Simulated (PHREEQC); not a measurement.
PHREEQC input (ion-association model, phreeqc.dat):

```
SOLUTION 1
  temp 25
  units mmol/kgw
  pH 7 charge
  N(5) 12
  Cl 27.9
  Zn 13
END
```

Output:

```
Initial solution 1.

-----------------------------Solution composition------------------------------

	Elements           Molality       Moles

	Cl                2.790e-02   2.790e-02
	N(5)              1.200e-02   1.200e-02
	Zn                1.300e-02   1.300e-02

----------------------------Description of solution----------------------------

                                       pH  =   1.926      Charge balance
                                       pe  =   4.000
    Specific Conductance (µS/cm,  25°C)  = 7800
                        Density (g/cm³)  =   0.99909
                               Volume (L)  =   1.00351
                        Activity of water  =   0.999
                 Ionic strength (mol/kgw)  =   5.203e-02
                       Mass of water (kg)  =   1.000e+00
                 Total alkalinity (eq/kg)  =  -1.390e-02
                       Temperature (°C)  =  25.00
                  Electrical balance (eq)  =   4.468e-12
 Percent error, 100*(Cat-|An|)/(Cat+|An|)  =   0.00
                               Iterations  =   9
                                  Total H  = 1.110263e+02
                                  Total O  = 5.554222e+01

----------------------------Distribution of species----------------------------

                                               Log       Log       Log    mole V
   Species          Molality    Activity  Molality  Activity     Gamma  cm³/mol

   H+              1.390e-02   1.185e-02    -1.857    -1.926    -0.069      0.00
   OH-             1.055e-12   8.535e-13   -11.977   -12.069    -0.092     -3.87
   H2O             5.551e+01   9.989e-01     1.744    -0.000     0.000     18.07
Cl            2.790e-02
   Cl-             2.746e-02   2.229e-02    -1.561    -1.652    -0.091     18.26
   ZnCl+           4.249e-04   3.458e-04    -3.372    -3.461    -0.090    -13.95
   ZnCl2           7.975e-06   8.071e-06    -5.098    -5.093     0.005    102.03
   ZnCl3-          2.480e-07   2.018e-07    -6.605    -6.695    -0.090     16.77
   ZnCl4-2         4.916e-09   2.255e-09    -8.308    -8.647    -0.339    146.07
   ZnOHCl          3.545e-10   3.587e-10    -9.450    -9.445     0.005     (0)
H(0)          1.963e-15
   H2              9.814e-16   9.933e-16   -15.008   -15.003     0.005     28.61
N(5)          1.200e-02
   NO3-            1.200e-02   9.643e-03    -1.921    -2.016    -0.095     29.68
O(0)          0.000e+00
   O2              0.000e+00   0.000e+00   -62.380   -62.375     0.005     30.40
Zn            1.300e-02
   Zn+2            1.257e-02   5.764e-03    -1.901    -2.239    -0.339    -24.84
   ZnCl+           4.249e-04   3.458e-04    -3.372    -3.461    -0.090    -13.95
   ZnCl2           7.975e-06   8.071e-06    -5.098    -5.093     0.005    102.03
   ZnCl3-          2.480e-07   2.018e-07    -6.605    -6.695    -0.090     16.77
   ZnCl4-2         4.916e-09   2.255e-09    -8.308    -8.647    -0.339    146.07
   ZnOH+           6.508e-10   5.330e-10    -9.187    -9.273    -0.087     (0)
   ZnOHCl          3.545e-10   3.587e-10    -9.450    -9.445     0.005     (0)
   Zn(OH)2         5.099e-16   5.160e-16   -15.293   -15.287     0.005     (0)
   Zn(OH)3-        1.680e-25   1.376e-25   -24.775   -24.861    -0.087     (0)
   Zn(OH)4-2       4.090e-36   1.839e-36   -35.388   -35.735    -0.347     (0)

------------------------------Saturation indices-------------------------------

  Phase               SI** log IAP   log K(298 K,   1 atm)

  H2(g)           -11.90    -15.00   -3.10  H2
  H2O(g)           -1.50     -0.00    1.50  H2O
  O2(g)           -59.48    -62.38   -2.89  O2
  Zn(OH)2(e)       -9.89      1.61   11.50  Zn(OH)2

**For a gas, SI = log10(fugacity). Fugacity = pressure * phi / 1 atm.
  For ideal gases, phi = 1.
```

Precipitation was switched off in this run. Rows of some solids may be left out of the saturation table. The pe isn't typed and stays at its default of 4, so the indices of metals, sulfur and redox gases mean little.
